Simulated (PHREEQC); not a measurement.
PHREEQC input (ion-association model, wateq4f.dat):

```
SOLUTION 1
  temp 25
  units mol/kgw
  pH 7 charge
  K 0.17792
  Si 0.0038
  C(4) 0.00016
END
```

Output (species under 1e-10 mol/kgw left out):

```
Initial solution 1.

-----------------------------Solution composition------------------------------

	Elements           Molality       Moles

	C(4)              1.600e-04   1.600e-04
	K                 1.779e-01   1.779e-01
	Si                3.800e-03   3.800e-03

----------------------------Description of solution----------------------------

                                       pH  =  13.090      Charge balance
                                       pe  =   4.000
                        Activity of water  =   0.994
                 Ionic strength (mol/kgw)  =   1.806e-01
                       Mass of water (kg)  =   1.000e+00
                 Total alkalinity (eq/kg)  =   1.779e-01
                       Total CO2 (mol/kg)  =   1.600e-04
                       Temperature (°C)  =  25.00
                  Electrical balance (eq)  =  -8.379e-13
 Percent error, 100*(Cat-|An|)/(Cat+|An|)  =  -0.00
                               Iterations  =  11
                                  Total H  = 1.111927e+02
                                  Total O  = 5.569321e+01

----------------------------Distribution of species----------------------------

                                               Log       Log       Log    mole V
   Species          Molality    Activity  Molality  Activity     Gamma  cm³/mol

   OH-             1.713e-01   1.225e-01    -0.766    -0.912    -0.146     (0)
   H2O             5.551e+01   9.940e-01     1.744    -0.003     0.000     18.07
C(4)          1.600e-04
   CO3-2           1.599e-04   5.123e-05    -3.796    -4.291    -0.494     (0)
   HCO3-           1.179e-07   8.872e-08    -6.928    -7.052    -0.124     (0)
K             1.779e-01
   K+              1.779e-01   1.280e-01    -0.750    -0.893    -0.143     (0)
Si            3.800e-03
   H2SiO4-2        2.488e-03   7.972e-04    -2.604    -3.098    -0.494     (0)
   H3SiO4-         1.311e-03   9.519e-04    -2.882    -3.021    -0.139     (0)
   H4SiO4          5.030e-07   5.243e-07    -6.298    -6.280     0.018     (0)

------------------------------Saturation indices-------------------------------

  Phase               SI** log IAP   log K(298 K,   1 atm)

  Chalcedony       -2.72     -6.28   -3.55  SiO2
  CO2(g)          -12.32    -13.79   -1.47  CO2
  Cristobalite     -2.69     -6.28   -3.59  SiO2
  H2(g)           -34.18    -37.33   -3.15  H2
  H2O(g)           -1.51     -0.00    1.51  H2O
  O2(g)           -14.83    -17.72   -2.89  O2
  Quartz           -2.29     -6.28   -3.98  SiO2
  Silicagel        -3.26     -6.28   -3.02  SiO2
  SiO2(a)          -3.56     -6.28   -2.71  SiO2

**For a gas, SI = log10(fugacity). Fugacity = pressure * phi / 1 atm.
  For ideal gases, phi = 1.
```

No solid was allowed to form. Rows of some solids may be left out of the saturation table. The pe isn't typed and stays at its default of 4, so the indices of metals, sulfur and redox gases mean little.
